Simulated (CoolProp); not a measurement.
A single-stage vapour-compression cycle with the fluid: evaporating at 329.15 K (dew point), condensing at 387.15 K (bubble point), superheat 5 K, subcooling 5 K, compressor efficiency 0.65, no pressure losses. The same conditions are run with several fluids, on thermodynamics alone (safety and materials aside).

Values from CoolProp's reference Helmholtz-energy equation of state of each fluid (diethyl ether: Thol 2014; R236FA: Pan 2012; neopentane: Lemmon 2006; cyclopropane: Polt 1992; R245fa: Akasaka 2015; n-butane: Bücker 2006). The equations of Platzer and Polt are older, rougher fits.

Problem. Rank diethyl ether, R236FA, neopentane, cyclopropane, R245fa, n-butane by cooling COP, highest first.

Solution. diethyl ether (2.74), R245fa (2.51), n-butane (2.45), neopentane (2.32), cyclopropane (2.28), R236FA (1.93)

```tsv
fluid	pressure ratio	discharge temperature (K)	refrigerating effect (kJ/kg)	volumetric capacity (kJ/m³)
diethyl ether	4.33	387.9	211	1240
R236FA	3.75	392.4	53.5	2410
neopentane	3.51	387.2	141	1720
cyclopropane	3.01	411.9	202	5900
R245fa	4.15	392.7	97.4	2160
n-butane	3.44	392.1	184	2560
```

The compression ends wet for: neopentane.
